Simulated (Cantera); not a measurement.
A perfectly stirred reactor is fed with 0.662 % C₂H₆, 0.524 % O₂, 98.8 % N₂, equivalence ratio 4.4, at 750 Torr; it is held at 1225 K, and followed from long to short residence time.

Detailed kinetics in Cantera: GRI-Mech 3.0 (53 species, 325 reactions).

x: mole fraction; the columns are a selection and need not sum to one.

```csv
τ (s),x C₂H₆,x O₂,x CO,x CH₂O,x CH₄,x C₂H₄
15,2.19e-5,0.000106,0.00584,8.41e-7,0.00142,0.000343
4.1,4.32e-5,0.000194,0.00586,1.69e-6,0.00134,0.000467
1.1,…,…,0.00573,…,0.00130,…
0.30,0.000192,0.000657,0.00537,7.74e-6,0.00128,0.00110
0.083,…,…,…,…,0.00121,…
0.023,0.00102,0.00228,0.00321,4.23e-5,0.000940,0.00252
0.0062,0.00257,0.00391,0.00114,7.93e-5,0.000415,0.00279
```

Complete the blanks.


- 1.1, x C₂H₆: 8.92e-5
- 1.1, x O₂: 0.000357
- 1.1, x CH₂O: 3.53e-6
- 1.1, x C₂H₄: 0.000696
- 0.083, x C₂H₆: 0.000432
- 0.083, x O₂: 0.00122
- 0.083, x CO: 0.00463
- 0.083, x CH₂O: 1.80e-5
- 0.083, x C₂H₄: 0.00174
